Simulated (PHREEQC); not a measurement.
PHREEQC input (ion-association model, phreeqc.dat):

```
SOLUTION 1
  temp 2.6
  units mol/kgw
  pH 7 charge
  P 0.05
  S(6) 0.002
END
```

Output:

```
Initial solution 1.

-----------------------------Solution composition------------------------------

	Elements           Molality       Moles

	P                 5.000e-02   5.000e-02
	S(6)              2.000e-03   2.000e-03

----------------------------Description of solution----------------------------

                                       pH  =   1.728      Charge balance
                                       pe  =   4.000
    Specific Conductance (µS/cm,   3°C)  = 4003
                        Density (g/cm³)  =   1.00293
                               Volume (L)  =   1.00216
                        Activity of water  =   0.999
                 Ionic strength (mol/kgw)  =   2.214e-02
                       Mass of water (kg)  =   1.000e+00
                 Total alkalinity (eq/kg)  =  -5.400e-02
                       Temperature (°C)  =   2.60
                  Electrical balance (eq)  =   7.383e-15
 Percent error, 100*(Cat-|An|)/(Cat+|An|)  =   0.00
                               Iterations  =   9
                                  Total H  = 1.111664e+02
                                  Total O  = 5.571422e+01

----------------------------Distribution of species----------------------------

                                               Log       Log       Log    mole V
   Species          Molality    Activity  Molality  Activity     Gamma  cm³/mol

   H+              2.102e-02   1.869e-02    -1.677    -1.728    -0.051      0.00
   OH-             9.165e-14   7.933e-14   -13.038   -13.101    -0.063     -5.69
   H2O             5.551e+01   9.988e-01     1.744    -0.001     0.000     18.02
H(0)          6.261e-15
   H2              3.131e-15   3.147e-15   -14.504   -14.502     0.002     28.64
O(0)          0.000e+00
   O2              0.000e+00   0.000e+00   -71.195   -71.193     0.002     27.92
P             5.000e-02
   H3PO4           3.210e-02   3.227e-02    -1.493    -1.491     0.002     45.63
   H2PO4-          1.790e-02   1.565e-02    -1.747    -1.805    -0.058     33.76
   HPO4-2          7.820e-08   4.541e-08    -7.107    -7.343    -0.236      7.34
   PO4-3           2.411e-18   6.751e-19   -17.618   -18.171    -0.553    -20.82
S(6)          2.000e-03
   SO4-2           1.124e-03   6.510e-04    -2.949    -3.186    -0.237      9.81
   HSO4-           8.765e-04   7.625e-04    -3.057    -3.118    -0.061     37.90

------------------------------Saturation indices-------------------------------

  Phase               SI** log IAP   log K(275 K,   1 atm)

  H2(g)           -11.48    -14.50   -3.02  H2
  H2O(g)           -2.13     -0.00    2.13  H2O
  O2(g)           -68.50    -71.19   -2.69  O2

**For a gas, SI = log10(fugacity). Fugacity = pressure * phi / 1 atm.
  For ideal gases, phi = 1.
```

This is a speciation only: nothing precipitates in the calculation. Constants without temperature data keep their 25 °C values here. Rows of some solids may be left out of the saturation table. The pe isn't typed and stays at its default of 4, so the indices of metals, sulfur and redox gases mean little. Solids whose constants lack an enthalpy keep their 25 °C log K in the table.
